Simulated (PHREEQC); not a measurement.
Solution (20 °C): 0.0026 mol/kgw K2CO3, 1.1e-06 mol/kgw H4SiO4 and 0.0028 mol/kgw CO2. Closed to the air; pH follows from the charge balance.

Computed with PHREEQC (ion-association model, phreeqc.dat).

Give the saturation index SI = log(IAP/K) of Chalcedony (SiO2), SiO2(a) (SiO2), Quartz (SiO2), before anything precipitates. Which could form?

Chalcedony -2.35; SiO2(a) -3.21; Quartz -1.91. All of them are undersaturated. (pH 7.73.)
